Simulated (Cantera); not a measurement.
**Reactions in the system Cr-H-N-O**

Cantera with NASA thermochemical tables; ideal gases at 1 bar, condensed phases pure. Values are per mole of reaction as written; species without (g) are pure solids or liquids, kept so even where they would boil at 1 bar.

3 H(g) + Cr2O3 + NH3(g) → Cr2N + 3 H2O(g)

| T (K) | ΔH° (kJ) | ΔS° (J/K) | ΔG° (kJ) | log10 K |
|---|---|---|---|---|
| 350 | -326.4 | 7.0 | -328.9 | 49.08 |
| 500 | -332.4 | -7.2 | -328.8 | 34.35 |
| 650 | -338.1 | -17.2 | -326.9 | 26.27 |
| 800 | -343.8 | -25.1 | -323.7 | 21.14 |
| 950 | -349.1 | -31.1 | -319.5 | 17.57 |

10 CrN + 3 H2O(g) → 3 NO(g) + 5 Cr2N + 2 NH3(g)

```
T (K)  ΔH° (kJ)  ΔS° (J/K)  ΔG° (kJ)  log10 K
-----  --------  ---------  --------  -------
350      1447.4      387.3    1311.8  -195.78
500      1438.6      365.8    1255.6  -131.17
650      1434.0      357.8    1201.5   -96.55
800      1431.6      354.4    1148.1   -74.96
950      1431.6      354.3    1095.0   -60.20
```
